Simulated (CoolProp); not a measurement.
Model: reference Helmholtz-energy equation of state, Akasaka 2012, in CoolProp.

Question: Give the vapour pressure (MPa), vapour density (kg/m³), enthalpy of vaporisation (kJ/kg) of saturated CF3OCH3 (HFE-143m) at 276.5 K.

Answer: 
```csv
T (K),p (MPa),vapour density (kg/m³),enthalpy of vaporisation (kJ/kg)
276.5,0.289,13.9,195
```
